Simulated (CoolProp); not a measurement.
A single-stage vapour-compression cycle with the fluid: evaporating at 202.15 K (dew point), condensing at 226.15 K (bubble point), superheat 0 K, subcooling 5 K, compressor efficiency 0.75, no pressure losses. The same conditions are run with several fluids, on thermodynamics alone (safety and materials aside).

The numbers come from the reference Helmholtz-energy equation of state of each fluid (C2F6 (R116): Lemmon 2006; nitrous oxide: Lemmon 2006; R125: Lemmon 2005; CHF3 (R23): Penoncello 2003; hydrogen chloride: Thol 2018; CH3F (R41): Lemmon 2006) in CoolProp.

| fluid | cooling COP | pressure ratio | discharge temperature (K) | refrigerating effect (kJ/kg) | volumetric capacity (kJ/m³) |
|---|---|---|---|---|---|
| C2F6 (R116) | 5.77 | 2.85 | 232.6 | 95.0 | 1210 |
| nitrous oxide | 5.71 | 2.80 | 274.1 | 320 | 2290 |
| R125 | 5.95 | 3.78 | 243.4 | 155 | 319 |
| CHF3 (R23) | 5.77 | 2.93 | 260.5 | 206 | 1680 |
| hydrogen chloride | 5.66 | 2.80 | 290.1 | 396 | 1900 |
| CH3F (R41) | 5.74 | 2.94 | 275.9 | 437 | 1400 |
